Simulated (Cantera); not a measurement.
## Reactions in the system Cr-N-O

Standard-state values (1 bar) from the NASA 1993 polynomials, evaluated with Cantera. Values are per mole of reaction as written; species without (g) are pure solids or liquids, kept so even where they would boil at 1 bar.

2 CrN + O(g) → NO(g) + Cr2N

```json
[
 {"T (K)": "300", "ΔH° (kJ)": "-48.9", "ΔS° (J/K)": "40.0", "ΔG° (kJ)": "-60.9", "log10 K": "10.60"},
 {"T (K)": "1623", "ΔH° (kJ)": "-54.4", "ΔS° (J/K)": "26.0", "ΔG° (kJ)": "-96.6", "log10 K": "3.11"},
 {"T (K)": "1648", "ΔH° (kJ)": "-54.2", "ΔS° (J/K)": "26.1", "ΔG° (kJ)": "-97.2", "log10 K": "3.08"},
 {"T (K)": "1673", "ΔH° (kJ)": "-54.0", "ΔS° (J/K)": "26.2", "ΔG° (kJ)": "-97.9", "log10 K": "3.06"},
 {"T (K)": "1698", "ΔH° (kJ)": "-53.7", "ΔS° (J/K)": "26.4", "ΔG° (kJ)": "-98.6", "log10 K": "3.03"},
 {"T (K)": "1723", "ΔH° (kJ)": "-53.5", "ΔS° (J/K)": "26.5", "ΔG° (kJ)": "-99.2", "log10 K": "3.01"},
 {"T (K)": "1748", "ΔH° (kJ)": "-53.2", "ΔS° (J/K)": "26.7", "ΔG° (kJ)": "-99.9", "log10 K": "2.98"},
 {"T (K)": "1773", "ΔH° (kJ)": "-53.0", "ΔS° (J/K)": "26.8", "ΔG° (kJ)": "-100.5", "log10 K": "2.96"},
 {"T (K)": "1798", "ΔH° (kJ)": "-52.7", "ΔS° (J/K)": "27.0", "ΔG° (kJ)": "-101.2", "log10 K": "2.94"}
]
```

3 NO(g) + 8 Cr → Cr2O3 + 3 Cr2N

```
T (K)  ΔH° (kJ)  ΔS° (J/K)  ΔG° (kJ)  log10 K
-----  --------  ---------  --------  -------
300     -1785.4     -546.3   -1621.5   282.32
1623    -1741.2     -482.9    -957.4    30.81
1648    -1741.2     -483.0    -945.3    29.96
1673    -1741.4     -483.1    -933.2    29.14
1698    -1741.6     -483.2    -921.1    28.34
1723    -1741.8     -483.3    -909.1    27.56
1748    -1742.1     -483.5    -897.0    26.80
1773    -1742.5     -483.7    -884.9    26.07
1798    -1742.9     -483.9    -872.8    25.36
```
